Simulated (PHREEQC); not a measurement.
PHREEQC input (ion-association model, phreeqc.dat):

```
SOLUTION 1
  temp 10
  units mol/kgw
  pH 7 charge
  Cl 0.16
  Ba 0.08
END
```

Output (species under 1e-08 mol/kgw left out):

```
Initial solution 1.

-----------------------------Solution composition------------------------------

	Elements           Molality       Moles

	Ba                8.000e-02   8.000e-02
	Cl                1.600e-01   1.600e-01

----------------------------Description of solution----------------------------

                                       pH  =   7.191      Charge balance
                                       pe  =   4.000
    Specific Conductance (µS/cm,  10°C)  = 10692
                        Density (g/cm³)  =   1.01451
                               Volume (L)  =   1.00212
                        Activity of water  =   0.996
                 Ionic strength (mol/kgw)  =   2.400e-01
                       Mass of water (kg)  =   1.000e+00
                 Total alkalinity (eq/kg)  =   3.920e-18
                       Temperature (°C)  =  10.00
                  Electrical balance (eq)  =  -4.084e-13
 Percent error, 100*(Cat-|An|)/(Cat+|An|)  =  -0.00
                               Iterations  =   4
                                  Total H  = 1.110124e+02
                                  Total O  = 5.550622e+01

----------------------------Distribution of species----------------------------

                                               Log       Log       Log    mole V
   Species          Molality    Activity  Molality  Activity     Gamma  cm³/mol

   H+              8.106e-08   6.439e-08    -7.091    -7.191    -0.100      0.00
   OH-             6.523e-08   4.550e-08    -7.186    -7.342    -0.156     -4.38
   H2O             5.551e+01   9.959e-01     1.744    -0.002     0.000     18.02
Ba            8.000e-02
   Ba+2            8.000e-02   2.211e-02    -1.097    -1.655    -0.558    -12.82
   BaOH+           1.584e-08   1.159e-08    -7.800    -7.936    -0.136     (0)
Cl            1.600e-01
   Cl-             1.600e-01   1.132e-01    -0.796    -0.946    -0.150     17.75

------------------------------Saturation indices-------------------------------

  Phase               SI** log IAP   log K(283 K,   1 atm)

  H2(g)           -22.41    -25.46   -3.05  H2
  H2O(g)           -1.91     -0.00    1.91  H2O
  O2(g)           -43.79    -46.55   -2.77  O2

**For a gas, SI = log10(fugacity). Fugacity = pressure * phi / 1 atm.
  For ideal gases, phi = 1.
```

Precipitation was switched off in this run. At this temperature some constants are extrapolated from 25 °C, and those without enthalpy data are left unchanged. Rows of some solids may be left out of the saturation table. The pe isn't typed and stays at its default of 4, so the indices of metals, sulfur and redox gases mean little. Solids whose constants lack an enthalpy keep their 25 °C log K in the table.
